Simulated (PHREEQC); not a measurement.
H3PO4 is added in steps, without added water, to 1 kg of water holding 0.049 mol NaAsO2, 0.048 mol HCl and 0.13 mol ZnSO4, at 20 °C. The system is closed to oxygen. CO2 from the air is kept out. No solid was allowed to form.

Base run: PHREEQC, ion-association model, wateq4f.dat. Each further column changes one thing. The table gives pH.

```json
[
 {"H3PO4 added (mol)": "0", "base": "7.08", "temperature from 20 to 10 °C": "7.20", "temperature from 20 to 40 °C": "6.74", "HCl replaced by RbCl at the same molality": "8.49", "solids may form": "6.21"},
 {"H3PO4 added (mol)": "0.03875", "base": "2.10", "temperature from 20 to 10 °C": "2.05", "temperature from 20 to 40 °C": "2.20", "HCl replaced by RbCl at the same molality": "(withheld)", "solids may form": "2.10"},
 {"H3PO4 added (mol)": "0.0775", "base": "1.88", "temperature from 20 to 10 °C": "1.84", "temperature from 20 to 40 °C": "1.98", "HCl replaced by RbCl at the same molality": "2.45", "solids may form": "1.88"},
 {"H3PO4 added (mol)": "0.1163", "base": "1.76", "temperature from 20 to 10 °C": "1.72", "temperature from 20 to 40 °C": "1.85", "HCl replaced by RbCl at the same molality": "2.12", "solids may form": "1.76"},
 {"H3PO4 added (mol)": "0.155", "base": "1.68", "temperature from 20 to 10 °C": "1.64", "temperature from 20 to 40 °C": "1.77", "HCl replaced by RbCl at the same molality": "(withheld)", "solids may form": "1.68"},
 {"H3PO4 added (mol)": "0.1938", "base": "1.62", "temperature from 20 to 10 °C": "1.57", "temperature from 20 to 40 °C": "1.71", "HCl replaced by RbCl at the same molality": "1.85", "solids may form": "1.62"},
 {"H3PO4 added (mol)": "0.2325", "base": "1.57", "temperature from 20 to 10 °C": "1.52", "temperature from 20 to 40 °C": "1.65", "HCl replaced by RbCl at the same molality": "1.77", "solids may form": "1.57"},
 {"H3PO4 added (mol)": "0.2712", "base": "1.52", "temperature from 20 to 10 °C": "1.48", "temperature from 20 to 40 °C": "1.61", "HCl replaced by RbCl at the same molality": "1.71", "solids may form": "1.52"},
 {"H3PO4 added (mol)": "0.31", "base": "1.49", "temperature from 20 to 10 °C": "(withheld)", "temperature from 20 to 40 °C": "1.57", "HCl replaced by RbCl at the same molality": "1.65", "solids may form": "1.49"}
]
```

Q: Some entries are withheld; supply them.

A: 
- 0.03875, HCl replaced by RbCl at the same molality: 6.29
- 0.155, HCl replaced by RbCl at the same molality: 1.96
- 0.31, temperature from 20 to 10 °C: 1.45

In at least one series the solution becomes supersaturated in solids that the run did not let form, among them Zn(OH)2-e, Zn4(OH)6SO4, Zn5(OH)8Cl2. H3PO4, which wateq4f.dat lacks, is added to it with the constant of phreeqc.dat. The database has no phosphate complexes of Zn. At this temperature some constants are extrapolated from 25 °C, and those without enthalpy data are left unchanged. Solids allowed in the column 'solids may form': Zn(OH)2-e, Zn4(OH)6SO4, Zn5(OH)8Cl2, Zn3(PO4)2:4w, Arsenolite, Halite, Mirabilite, Goslarite.
